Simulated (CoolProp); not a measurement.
A single-stage vapour-compression cycle with the fluid: evaporating at 200.15 K (dew point), condensing at 229.15 K (bubble point), superheat 8 K, subcooling 5 K, compressor efficiency 0.6, no pressure losses. The same conditions are run with several fluids, on thermodynamics alone (safety and materials aside).

Model: reference Helmholtz-energy equation of state of each fluid (propane: Lemmon 2009; CH2F2 (R32): Tillner-Roth 1997; R125: Lemmon 2005; hydrogen sulfide: Lemmon 2006; R13: Platzer 1990; CHF3 (R23): Penoncello 2003), in CoolProp. The equations of Platzer and Polt are older, rougher fits.

| fluid | cooling COP | pressure ratio | discharge temperature (K) | refrigerating effect (kJ/kg) | volumetric capacity (kJ/m³) |
|---|---|---|---|---|---|
| propane | 3.80 | 4.57 | 284.7 | 414 | 217 |
| CH2F2 (R32) | 3.58 | 4.94 | 338.7 | 372 | 339 |
| R125 | ? | ? | 269.4 | 156 | 272 |
| hydrogen sulfide | 3.57 | 4.27 | 354.8 | ? | 528 |
| R13 | 3.69 | 3.36 | 272.9 | 127 | 1250 |
| CHF3 (R23) | 3.62 | 3.66 | 296.0 | 207 | ? |

### Question
What belongs in the gaps?

### Answer

- R125, cooling COP: 3.79
- R125, pressure ratio: 4.96
- hydrogen sulfide, refrigerating effect (kJ/kg): 521
- CHF3 (R23), volumetric capacity (kJ/m³): 1460
